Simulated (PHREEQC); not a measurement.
Part of a PHREEQC output (ion-association model, wateq4f.dat) (species under 1e-09 mol/kgw left out):

```
Initial solution 1.

-----------------------------Solution composition------------------------------

	Elements           Molality       Moles

	Cl                7.900e-05   7.900e-05
	K                 8.000e-03   8.000e-03
	Na                7.808e-02   7.808e-02
	P                 8.000e-03   8.000e-03
	S(6)              3.900e-02   3.900e-02

----------------------------Description of solution----------------------------

                                       pH  =   4.754      Charge balance
                                       pe  =   4.000
                        Activity of water  =   0.998
                 Ionic strength (mol/kgw)  =   1.151e-01
                       Mass of water (kg)  =   1.000e+00
                 Total alkalinity (eq/kg)  =  -1.650e-15
                       Temperature (°C)  =  25.00
                  Electrical balance (eq)  =   1.060e-14
 Percent error, 100*(Cat-|An|)/(Cat+|An|)  =   0.00
                               Iterations  =   9
                                  Total H  = 1.110284e+02
                                  Total O  = 5.569422e+01

----------------------------Distribution of species----------------------------

                                               Log       Log       Log    mole V
   Species          Molality    Activity  Molality  Activity     Gamma  cm³/mol

   H+              2.148e-05   1.761e-05    -4.668    -4.754    -0.086      0.00
   H2O             5.551e+01   9.978e-01     1.744    -0.001     0.000     18.07
Cl            7.900e-05
   Cl-             7.900e-05   5.955e-05    -4.102    -4.225    -0.123     (0)
K             8.000e-03
   K+              7.394e-03   5.573e-03    -2.131    -2.254    -0.123     (0)
   KSO4-           6.061e-04   4.727e-04    -3.217    -3.325    -0.108     (0)
   KHPO4-          3.035e-07   2.367e-07    -6.518    -6.626    -0.108     (0)
Na            7.808e-02
   Na+             7.365e-02   5.703e-02    -1.133    -1.244    -0.111     (0)
   NaSO4-          4.425e-03   3.450e-03    -2.354    -2.462    -0.108     (0)
   NaHPO4-         3.106e-06   2.422e-06    -5.508    -5.616    -0.108     (0)
P             8.000e-03
   H2PO4-          7.920e-03   6.176e-03    -2.101    -2.209    -0.108     (0)
   HPO4-2          6.060e-05   2.178e-05    -4.218    -4.662    -0.444     (0)
   H3PO4           1.559e-05   1.601e-05    -4.807    -4.796     0.012     (0)
   NaHPO4-         3.106e-06   2.422e-06    -5.508    -5.616    -0.108     (0)
   KHPO4-          3.035e-07   2.367e-07    -6.518    -6.626    -0.108     (0)
S(6)          3.900e-02
   SO4-2           3.394e-02   1.207e-02    -1.469    -1.918    -0.449     (0)
   NaSO4-          4.425e-03   3.450e-03    -2.354    -2.462    -0.108     (0)
   KSO4-           6.061e-04   4.727e-04    -3.217    -3.325    -0.108     (0)
   HSO4-           2.694e-05   2.066e-05    -4.570    -4.685    -0.115     (0)

------------------------------Saturation indices-------------------------------

  Phase               SI** log IAP   log K(298 K,   1 atm)

  H2(g)           -17.51    -20.66   -3.15  H2
  H2O(g)           -1.51     -0.00    1.51  H2O
  Halite           -7.05     -5.47    1.58  NaCl
  Mirabilite       -3.30     -4.42   -1.11  Na2SO4:10H2O
  O2(g)           -48.17    -51.06   -2.89  O2
  Thenardite       -4.23     -4.41   -0.18  Na2SO4

**For a gas, SI = log10(fugacity). Fugacity = pressure * phi / 1 atm.
  For ideal gases, phi = 1.
```

Task: What share of the S does its main species hold, and what mean charge does dissolved S carry?

Result: SO4-2 holds 87 % of the S; over all its species the charge per S is -1.87.

Precipitation was switched off in this run. H3PO4, which wateq4f.dat lacks, is added to it with the constant of phreeqc.dat. Rows of some solids may be left out of the saturation table. The pe isn't typed and stays at its default of 4, so the indices of metals, sulfur and redox gases mean little.
